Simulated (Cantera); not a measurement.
Cantera run:

```python
import numpy as np
import cantera as ct

gas_names = """
    C CH CH2 CH3 CH2OH CH3O CH4 CH3OH CN CO CO2 COOH C2 C2H CHCO,ketyl C2H2,acetylene C2H2,vinylidene
    CH2CO,ketene C2H3,vinyl CH3CN CH3CO,acetyl C2H4 C2H4O,ethylen CH3CHO,ethanal CH3COOH (HCOOH)2 C2H5
    C2H6 CH3OCH3 C2H5OH CCN CNC C2N2 C2O C3 C3H3,propargyl C3H4,allene C3H4,propyne C3H4,cyclo-
    C3H5,allyl C3H6,propylene C3H6,cyclo- C3H6O C3H7,n-propyl C3H7,i-propyl C3H8 C3H8O,1propanol
    C3H8O,2propanol C3O2 C4 C4H2 C4H4,1,3-cyclo- C4H6,butadiene C4H6,2-butyne C4H6,cyclo- C4H8,1-butene
    C4H8,cis2-buten C4H8,tr2-butene C4H8,isobutene C4H8,cyclo- (CH3COOH)2 C4H9,n-butyl C4H9,i-butyl
    C4H9,s-butyl C4H9,t-butyl C4H10,isobutane C4H10,n-butane C4N2 C5 C5H6,1,3cyclo- C5H8,cyclo-
    C5H10,1-pentene C5H10,cyclo- C5H11,pentyl C5H11,t-pentyl C5H12,n-pentane C5H12,i-pentane
    CH3C(CH3)2CH3 C6H2 C6H5,phenyl C6H5O,phenoxy C6H6 C6H5OH,phenol C6H10,cyclo- C6H12,1-hexene
    C6H12,cyclo- C6H13,n-hexyl C7H7,benzyl C7H8 C7H8O,cresol C7H14,1-heptene C7H15,n-heptyl
    C7H16,n-heptane C8H8,styrene C8H10,ethylbenz C8H16,1-octene C8H17,n-octyl C8H18,isooctane
    C8H18,n-octane C9H19,n-nonyl C10H8,naphthale C10H21,n-decyl C12H9,o-bipheny C12H10,bipheny H HCN HCO
    HCCN HNC HNCO HNO HNO2 HNO3 HO2 H2 HCHO,formaldehy HCOOH H2O H2O2 N NCO NH NH2 NH3 NH2OH NO NO2 NO3
    N2 N2H2 N2H4 N2O O OH O2 O3 Si SiC SiC2 SiC4H12 SiH SiH2 SiH3 SiH4 SiN SiO SiO2 Si2 Si2C Si2N Si3
""".split()
cond_names = """
    C(gr) C6H6(L) C7H8(L) C8H18(L),n-octa H2O(s) H2O(L) Si(cr) Si(L) SiC(b) SiO2(Lqz) SiO2(hqz) SiO2(L)
    Si2N2O(s) Si3N4(a)
""".split()


def load(file, names, dense=False):
    # The tables refer to 1 bar. Condensed volumes are neglected.
    table = {s.name: s for s in ct.Species.list_from_file(file)}
    out = []
    for n in names:
        d = dict(table[n].input_data)
        d["thermo"] = dict(d["thermo"], **{"reference-pressure": 1e5})
        if dense:
            d["equation-of-state"] = {"model": "constant-volume", "density": "1e6 g/cm^3"}
        out.append(ct.Species.from_dict(d))
    return out


gas = ct.Solution(thermo="ideal-gas", species=load("nasa_gas.yaml", gas_names))
cond = {s.name: ct.Solution(thermo="fixed-stoichiometry", species=[s], name=s.name)
        for s in load("nasa_condensed.yaml", cond_names, dense=True)}
atoms = {
    'SiC': {'Si': 1, 'C': 1},
    'H2O': {'H': 2, 'O': 1},
    'N2': {'N': 2},
    'CO2': {'C': 1, 'O': 2},
}
top_T = {'C(gr)': 4500, 'SiC(b)': 3050, 'Si2N2O(s)': 2100, 'Si3N4(a)': 2400}  # K; cautious upper limits of use, not melting points


def equilibrate(T, P, feed):
    n = {}
    for name, mol in feed.items():
        for a, k in atoms[name].items():
            n[a] = n.get(a, 0.0) + k * mol
    gas.TPX = T, P, n
    mass = sum(n.values()) * gas.mean_molecular_weight
    gas.equilibrate("TP")
    valid = [c for c in cond.values() if c.min_temp <= T <= top_T.get(c.name, c.max_temp)]
    mix = ct.Mixture([(gas, mass / gas.mean_molecular_weight)] + [(c, 0.0) for c in valid])
    mix.T, mix.P = T, P
    mix.equilibrate("TP", solver="vcs", rtol=1e-11, max_steps=5000)
    return mix


results = []
P = 13332.2  # Pa
for T in [1348, 1448, 1548, 1648, 1748, 1848, 1948, 2048, 2148]:
    for m in [0.17, 0.22, 0.29, 0.38, 0.5, 0.65, 0.86, 1.1]:
        feed = {'SiC': 1, 'H2O': 0.44, 'N2': 34, 'CO2': m}  # mol
        mix = equilibrate(T, P, feed)
        results.append((T, P, feed, dict(zip(mix.species_names, mix.species_moles))))

for T, P, feed, n in results:
    print(f"{T:7g} {feed['CO2']:10.4g}  " + (" + ".join(c for c in cond_names if n.get(c, 0) > 1e-12) or "gas only"))
```

Result:

```
   1348       0.17  C(gr) + Si2N2O(s)
   1348       0.22  C(gr) + Si2N2O(s)
   1348       0.29  C(gr) + Si2N2O(s)
   1348       0.38  C(gr) + Si2N2O(s)
   1348        0.5  C(gr) + Si2N2O(s)
   1348       0.65  C(gr) + Si2N2O(s)
   1348       0.86  C(gr) + Si2N2O(s)
   1348        1.1  SiO2(hqz) + Si2N2O(s)
   1448       0.17  C(gr) + Si2N2O(s)
   1448       0.22  C(gr) + Si2N2O(s)
   1448       0.29  C(gr) + Si2N2O(s)
   1448       0.38  C(gr) + Si2N2O(s)
   1448        0.5  C(gr) + Si2N2O(s)
   1448       0.65  C(gr) + Si2N2O(s)
   1448       0.86  C(gr) + Si2N2O(s)
   1448        1.1  SiO2(hqz) + Si2N2O(s)
   1548       0.17  C(gr) + Si2N2O(s)
   1548       0.22  C(gr) + Si2N2O(s)
   1548       0.29  C(gr) + Si2N2O(s)
   1548       0.38  C(gr) + Si2N2O(s)
   1548        0.5  C(gr) + Si2N2O(s)
   1548       0.65  C(gr) + Si2N2O(s)
   1548       0.86  C(gr) + Si2N2O(s)
   1548        1.1  SiO2(hqz) + Si2N2O(s)
   1648       0.17  SiC(b) + Si2N2O(s)
   1648       0.22  SiC(b) + Si2N2O(s)
   1648       0.29  C(gr) + SiC(b) + Si2N2O(s)
   1648       0.38  C(gr) + SiC(b) + Si2N2O(s)
   1648        0.5  C(gr) + Si2N2O(s)
   1648       0.65  C(gr) + Si2N2O(s)
   1648       0.86  C(gr) + Si2N2O(s)
   1648        1.1  SiO2(hqz) + Si2N2O(s)
   1748       0.17  SiC(b) + Si2N2O(s)
   1748       0.22  SiC(b) + Si2N2O(s)
   1748       0.29  SiC(b) + Si2N2O(s)
   1748       0.38  SiC(b) + Si2N2O(s)
   1748        0.5  SiC(b) + Si2N2O(s)
   1748       0.65  SiC(b) + Si2N2O(s)
   1748       0.86  SiC(b) + Si2N2O(s)
   1748        1.1  Si2N2O(s)
   1848       0.17  SiC(b) + Si2N2O(s)
   1848       0.22  SiC(b) + Si2N2O(s)
   1848       0.29  SiC(b) + Si2N2O(s)
   1848       0.38  SiC(b) + Si2N2O(s)
   1848        0.5  SiC(b) + Si2N2O(s)
   1848       0.65  SiC(b) + Si2N2O(s)
   1848       0.86  SiC(b) + Si2N2O(s)
   1848        1.1  SiC(b) + Si2N2O(s)
   1948       0.17  SiC(b)
   1948       0.22  SiC(b)
   1948       0.29  SiC(b)
   1948       0.38  SiC(b)
   1948        0.5  SiC(b)
   1948       0.65  SiC(b)
   1948       0.86  SiC(b)
   1948        1.1  SiC(b)
   2048       0.17  SiC(b)
   2048       0.22  SiC(b)
   2048       0.29  SiC(b)
   2048       0.38  SiC(b)
   2048        0.5  SiC(b)
   2048       0.65  SiC(b)
   2048       0.86  SiC(b)
   2048        1.1  SiC(b)
   2148       0.17  SiC(b)
   2148       0.22  SiC(b)
   2148       0.29  SiC(b)
   2148       0.38  SiC(b)
   2148        0.5  SiC(b)
   2148       0.65  SiC(b)
   2148       0.86  SiC(b)
   2148        1.1  SiC(b)
```

These are equilibrium values from Cantera (NASA tables, ideal gas, pure condensed phases), not measurements of a reactor. N2 is the only nitrogen source here; it is nearly inert below about 1500 K, so the nitride shown seldom forms there in practice. Mutual solubility and eutectic melting of coexisting phases are not modelled. The tables hold silica as quartz up to 1696 K and as liquid above; real silica turns to tridymite and cristobalite and melts near 1996 K. Gases not in the tables: Si(OH)4.
